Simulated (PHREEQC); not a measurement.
TMAH is added in steps, without added water, to 1 kg of water holding 0.056 mol H3AsO4, 0.00013 mol NaOH and 0.0053 mol CaCl2, at 25 °C. Oxygen alone is held at its pressure in air (log pO2 = -0.68). CO2 from the air is kept out. Precipitation was switched off in this run.

Base run: PHREEQC, ion-association model, wateq4f.dat. Each further column changes one thing. The table gives pH.

| TMAH added (mol) | base | CaCl2 from 0.0053 to 0.053 mol/kgw | diluted 100-fold with water | solids may form |
|---|---|---|---|---|
| 0 | 1.85 | 1.84 | 3.30 | 1.85 |
| 0.0255 | 2.31 | 2.28 | 12.31 | 2.31 |
| 0.051 | 3.28 | 3.25 | 12.60 | 3.28 |
| 0.0765 | 6.59 | 6.53 | 12.77 | 6.59 |
| 0.0935 | 7.11 | 7.07 | 12.85 | 7.11 |
| 0.119 | 10.16 | 10.12 | 12.94 | 9.91 |
| 0.1445 | 11.07 | 11.05 | 13.02 | 11.03 |
| 0.17 | 11.79 | 11.74 | 13.09 | 11.79 |

In at least one series the solution becomes supersaturated in solids that the run did not let form, among them Ca3(AsO4)2:4w. (CH3)4N+ isn't in the database: it is added as a free cation with an ion size of 4 Å. The database has no arsenate complexes of Ca. Solids allowed in the column 'solids may form': Portlandite, Ca3(AsO4)2:4w, Halite.
